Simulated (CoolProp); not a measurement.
The fluid at 293.15 K and 0.0123 MPa is throttled through a valve to 0.00712 MPa with no heat exchange. The same conditions are run with several fluids, on thermodynamics alone (safety and materials aside).

Values from CoolProp's reference Helmholtz-energy equation of state of each fluid (acetone: Lemmon 2006; R1233zd(E): Akasaka 2022; R113: Marx 1992; R507A: Lemmon 2003; diethyl ether: Thol 2014). Blends and air are pseudo-pure fits.

```tsv
fluid	temperature change (K)	final density (kg/m³)
acetone	(withheld)	0.171
R1233zd(E)	-0.2	0.382
R113	-0.2	(withheld)
R507A	(withheld)	(withheld)
diethyl ether	-0.2	0.217
```

Task: Some entries are withheld; supply them.

Result: 
- acetone, temperature change (K): -0.8
- R113, final density (kg/m³): 0.550
- R507A, temperature change (K): -0.1
- R507A, final density (kg/m³): 0.289
